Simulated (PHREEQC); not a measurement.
PHREEQC input (ion-association model, phreeqc.dat):

```
SOLUTION 1
  temp 25
  units mmol/kgw
  pH 7 charge
  S(6) 4.14
  Cu(2) 4
  Cl 0.15
  Na 0.28
END
```

Output (species under 1e-08 mol/kgw left out):

```
Initial solution 1.

-----------------------------Solution composition------------------------------

	Elements           Molality       Moles

	Cl                1.500e-04   1.500e-04
	Cu(2)             4.000e-03   4.000e-03
	Na                2.800e-04   2.800e-04
	S(6)              4.140e-03   4.140e-03

----------------------------Description of solution----------------------------

                                       pH  =   3.948      Charge balance
                                       pe  =   4.000
    Specific Conductance (µS/cm,  25°C)  = 806
                        Density (g/cm³)  =   0.99772
                               Volume (L)  =   1.00295
                        Activity of water  =   1.000
                 Ionic strength (mol/kgw)  =   1.309e-02
                       Mass of water (kg)  =   1.000e+00
                 Total alkalinity (eq/kg)  =  -1.500e-04
                       Temperature (°C)  =  25.00
                  Electrical balance (eq)  =   3.015e-13
 Percent error, 100*(Cat-|An|)/(Cat+|An|)  =   0.00
                               Iterations  =   9
                                  Total H  = 1.110126e+02
                                  Total O  = 5.552278e+01

----------------------------Distribution of species----------------------------

                                               Log       Log       Log    mole V
   Species          Molality    Activity  Molality  Activity     Gamma  cm³/mol

   H+              1.248e-04   1.128e-04    -3.904    -3.948    -0.044      0.00
   H2O             5.551e+01   9.999e-01     1.744    -0.000     0.000     18.07
Cl            1.500e-04
   Cl-             1.492e-04   1.326e-04    -3.826    -3.877    -0.051     18.15
   CuCl+           8.136e-07   7.239e-07    -6.090    -6.140    -0.051      0.71
Cu(2)         4.000e-03
   Cu+2            3.145e-03   2.028e-03    -2.502    -2.693    -0.190    -26.36
   CuSO4           8.543e-04   8.569e-04    -3.068    -3.067     0.001     13.09
   CuCl+           8.136e-07   7.239e-07    -6.090    -6.140    -0.051      0.71
   CuOH+           2.020e-07   1.797e-07    -6.695    -6.745    -0.051     (0)
   Cu2(OH)2+2      2.247e-08   1.413e-08    -7.648    -7.850    -0.201     (0)
Na            2.800e-04
   Na+             2.771e-04   2.473e-04    -3.557    -3.607    -0.050     -1.36
   NaSO4-          2.867e-06   2.564e-06    -5.542    -5.591    -0.049     14.45
S(6)          4.140e-03
   SO4-2           3.257e-03   2.069e-03    -2.487    -2.684    -0.197     14.82
   CuSO4           8.543e-04   8.569e-04    -3.068    -3.067     0.001     13.09
   HSO4-           2.549e-05   2.270e-05    -4.594    -4.644    -0.050     40.35
   NaSO4-          2.867e-06   2.564e-06    -5.542    -5.591    -0.049     14.45

------------------------------Saturation indices-------------------------------

  Phase               SI** log IAP   log K(298 K,   1 atm)

  H2(g)           -15.94    -19.05   -3.10  H2
  H2O(g)           -1.50     -0.00    1.50  H2O
  Halite           -9.05     -7.48    1.57  NaCl
  O2(g)           -51.40    -54.29   -2.89  O2

**For a gas, SI = log10(fugacity). Fugacity = pressure * phi / 1 atm.
  For ideal gases, phi = 1.
```

Precipitation was switched off in this run. Rows of some solids may be left out of the saturation table. The pe isn't typed and stays at its default of 4, so the indices of metals, sulfur and redox gases mean little.
